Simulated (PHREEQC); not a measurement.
0.1 mol of SiO2(a) (SiO2) is brought to equilibrium with 1 kg of water, with rising amounts of NaBr, at 25 °C. Oxygen is held at 0.21 atm. CO2 from the air is kept out. Names ending in (a), (am) or -a are amorphous solids. Solids allowed: SiO2(a). Others were left out.

Model: ion-association model, wateq4f.dat, run in PHREEQC.

| NaBr added (mol) | pH | dissolved Si (mol/kgw) |
|---|---|---|
| 0 | 6.26 | 0.00194 |
| 0.0417 | 6.26 | … |
| 0.0833 | 6.25 | 0.00189 |
| 0.125 | 6.25 | 0.00187 |
| 0.167 | 6.25 | … |
| 0.208 | 6.24 | 0.00183 |
| 0.25 | 6.24 | 0.00180 |
| 0.292 | 6.24 | … |
| 0.333 | 6.24 | … |
| 0.375 | 6.24 | … |
| 0.417 | 6.24 | 0.00171 |
| 0.458 | 6.24 | … |
| 0.5 | 6.24 | 0.00167 |

Question: Fill in the missing entries.

Answer: 
- 0.0417, dissolved Si (mol/kgw): 0.00192
- 0.167, dissolved Si (mol/kgw): 0.00185
- 0.292, dissolved Si (mol/kgw): 0.00178
- 0.333, dissolved Si (mol/kgw): 0.00176
- 0.375, dissolved Si (mol/kgw): 0.00174
- 0.458, dissolved Si (mol/kgw): 0.00169

Complexes and solids missing from the database can't appear.
